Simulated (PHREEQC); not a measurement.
Part of a PHREEQC output (ion-association model, wateq4f.dat) (species under 1e-09 mol/kgw left out):

```
Initial solution 1.

-----------------------------Solution composition------------------------------

	Elements           Molality       Moles

	Cl                2.900e-01   2.900e-01
	Na                5.000e-03   5.000e-03
	P                 5.000e-03   5.000e-03

----------------------------Description of solution----------------------------

                                       pH  =   0.651      Charge balance
                                       pe  =   4.000
                        Activity of water  =   0.990
                 Ionic strength (mol/kgw)  =   2.902e-01
                       Mass of water (kg)  =   1.000e+00
                 Total alkalinity (eq/kg)  =  -2.900e-01
                       Temperature (°C)  =  25.00
                  Electrical balance (eq)  =  -4.733e-15
 Percent error, 100*(Cat-|An|)/(Cat+|An|)  =  -0.00
                               Iterations  =  12
                                  Total H  = 1.113124e+02
                                  Total O  = 5.552622e+01

----------------------------Distribution of species----------------------------

                                               Log       Log       Log    mole V
   Species          Molality    Activity  Molality  Activity     Gamma  cm³/mol

   H+              2.852e-01   2.235e-01    -0.545    -0.651    -0.106      0.00
   H2O             5.551e+01   9.901e-01     1.744    -0.004     0.000     18.07
Cl            2.900e-01
   Cl-             2.900e-01   1.982e-01    -0.538    -0.703    -0.165     (0)
Na            5.000e-03
   Na+             5.000e-03   3.630e-03    -2.301    -2.440    -0.139     (0)
P             5.000e-03
   H3PO4           4.785e-03   5.116e-03    -2.320    -2.291     0.029     (0)
   H2PO4-          2.149e-04   1.555e-04    -3.668    -3.808    -0.140     (0)

------------------------------Saturation indices-------------------------------

  Phase               SI** log IAP   log K(298 K,   1 atm)

  H2(g)            -9.30    -12.45   -3.15  H2
  H2O(g)           -1.51     -0.00    1.51  H2O
  Halite           -4.73     -3.14    1.58  NaCl
  O2(g)           -64.59    -67.49   -2.89  O2

**For a gas, SI = log10(fugacity). Fugacity = pressure * phi / 1 atm.
  For ideal gases, phi = 1.
```

Task: What share of the P does its main species hold, and what mean charge does dissolved P carry?

Result: H3PO4 holds 96 % of the P; over all its species the charge per P is -0.04.

No solid was allowed to form. H3PO4, which wateq4f.dat lacks, is added to it with the constant of phreeqc.dat. Rows of some solids may be left out of the saturation table. The pe isn't typed and stays at its default of 4, so the indices of metals, sulfur and redox gases mean little.
